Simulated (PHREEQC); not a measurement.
Cooling-tower water: speciation

Synthetic water in mg/kgw, 25 °C, pH 6.63, pe 12.2:

```json
[
 {"constituent": "Na", "mg/kgw": "70.1"},
 {"constituent": "K", "mg/kgw": "60"},
 {"constituent": "Ca", "mg/kgw": "2.83"},
 {"constituent": "Mg", "mg/kgw": "154"},
 {"constituent": "Cl", "mg/kgw": "267"},
 {"constituent": "S(6) as SO4", "mg/kgw": "99"},
 {"constituent": "Alkalinity as HCO3", "mg/kgw": "374"},
 {"constituent": "Ba", "mg/kgw": "0.309"}
]
```

Valence states are taken as typed.

Model: ion-association model, phreeqc.dat, run in PHREEQC.

No solid was allowed to form.

Question: Predict the ionic strength, charge-balance error.

Answer: ionic strength 0.0222 mol/kgw; charge-balance error 5.3 %.

Question: In which forms is Mg present?

Answer: Mg+2 91 %, MgSO4 5.0 %, MgHCO3+ 3.7 % of the Mg.

Examples of supersaturated solids here: Barite. Others may be too.
